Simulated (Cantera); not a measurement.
Charge: 1 mol c-C4F8, 0.036 mol HCl, 0.27 mol H2, at 1275 °C and 0.0120 bar.

Cantera equilibrium calculation (NASA polynomials, part measured and part estimated; ideal gas, pure solids and liquids). Candidate condensed phases: C, C6H6, C7H8, C8H18; 118 gas species. The feed counts by its element totals alone. Gases not in the tables: C2F6 and larger saturated fluorocarbons. Equilibrium is a limit: real reactors are often held back by kinetics, nucleation or transport.

Base state: CF4 0.752, HF 0.232, Cl 0.0122, HCl 0.00122, CF2 0.000679, CClF3 0.000623, Cl2 0.000279, CF3 0.000135 (mole fractions); condensed: C(graphite).

### Question
What changes in the equilibrium state with this change: temperature from 1275 °C to 1975 °C?

### Answer
```json
[
 {"species": "CF2", "before": "0.000679", "after": "0.337"},
 {"species": "CF4", "before": "0.752", "after": "0.288"},
 {"species": "F", "before": "0.000112", "after": "0.187"},
 {"species": "CF3", "before": "0.000135", "after": "0.0153"},
 {"species": "HF", "before": "0.232", "after": "0.160"},
 {"species": "Cl", "before": "0.0122", "after": "0.00996"},
 {"species": "CF", "before": "2.80e-8", "after": "0.00257"},
 {"species": "C2F2", "before": "<1e-9", "after": "1.11e-5"},
 {"species": "Cl2", "before": "0.000279", "after": "4.03e-7"},
 {"species": "C(graphite), mol", "before": "2.14", "after": "1.68"}
]
```
The tables' values for C2F4 are old estimates; treat these amounts as uncertain.
